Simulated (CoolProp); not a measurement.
A single-stage vapour-compression cycle with CHF3 (R23): evaporating at 233.15 K (dew point), condensing at 281.15 K (bubble point), superheat 2 K, subcooling 8 K, compressor efficiency 0.9, no pressure losses. Each further row changes one setting.

Model: reference Helmholtz-energy equation of state, Penoncello 2003, in CoolProp.

| case | cooling COP | pressure ratio | discharge temperature (K) | refrigerating effect (kJ/kg) | volumetric capacity (kJ/m³) |
|---|---|---|---|---|---|
| as stated | 3.25 | 4.36 | 317.7 | 141 | 4150 |
| evaporating temperature 238.15 K | [?] | 3.64 | [?] | 142 | 5020 |
| condensing temperature 276.15 K | 3.81 | [?] | [?] | 149 | [?] |
| subcooling 13 K | 3.45 | 4.36 | 317.7 | 149 | 4410 |
| superheat 12 K | 3.21 | 4.36 | 329.3 | 150 | [?] |
| compressor efficiency 0.8 | 2.89 | 4.36 | [?] | 141 | 4150 |

Problem. Fill in the missing entries.

Solution. 
- evaporating temperature 238.15 K, cooling COP: 3.80
- evaporating temperature 238.15 K, discharge temperature (K): 313.2
- condensing temperature 276.15 K, pressure ratio: 3.83
- condensing temperature 276.15 K, discharge temperature (K): 309.5
- condensing temperature 276.15 K, volumetric capacity (kJ/m³): 4400
- superheat 12 K, volumetric capacity (kJ/m³): 4120
- compressor efficiency 0.8, discharge temperature (K): 322.8
